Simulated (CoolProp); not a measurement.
20 sccm (0 °C, 1 atm) of nitrogen bubbles through liquid acetone at 312 K and leaves saturated at a total pressure of 0.15 MPa (ideal gas phase). Each further row changes one setting.

Computed with CoolProp (reference Helmholtz-energy equation of state, Lemmon 2006). It is a short technical equation, of lower accuracy than the large ones.

```csv
case,vapour pressure (kPa),mole fraction of vapour,delivery (mg/min),delivery (sccm),change of delivery for a bath 1 K warmer (%)
as stated,54.1,0.361,29.3,11.3,6.3
bath temperature 317 K,65.5,0.436,40.1,15.5,6.9
total pressure 0.3 MPa,54.1,0.180,11.4,4.40,4.8
```
